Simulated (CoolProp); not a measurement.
The fluid at 469.43 K and 0.198 MPa is throttled through a valve to 0.00904 MPa with no heat exchange. The same conditions are run with several fluids, on thermodynamics alone (safety and materials aside).

Values from CoolProp's reference Helmholtz-energy equation of state of each fluid (R1123: Akasaka 2020; R125: Lemmon 2005; R143a: Lemmon and Jacobsen 2000; c-C4F8 (RC318): Platzer 1990; ethylbenzene: Zhou 2012). The equations of Platzer and Polt are older, rougher fits.

```json
[
 {"fluid": "R1123", "temperature change (K)": "-0.8", "final density (kg/m³)": "0.190"},
 {"fluid": "R125", "temperature change (K)": "…", "final density (kg/m³)": "0.278"},
 {"fluid": "R143a", "temperature change (K)": "…", "final density (kg/m³)": "0.195"},
 {"fluid": "c-C4F8 (RC318)", "temperature change (K)": "-0.8", "final density (kg/m³)": "…"},
 {"fluid": "ethylbenzene", "temperature change (K)": "-3.6", "final density (kg/m³)": "0.248"}
]
```

What belongs in the gaps?


- R125, temperature change (K): -0.7
- R143a, temperature change (K): -0.9
- c-C4F8 (RC318), final density (kg/m³): 0.464
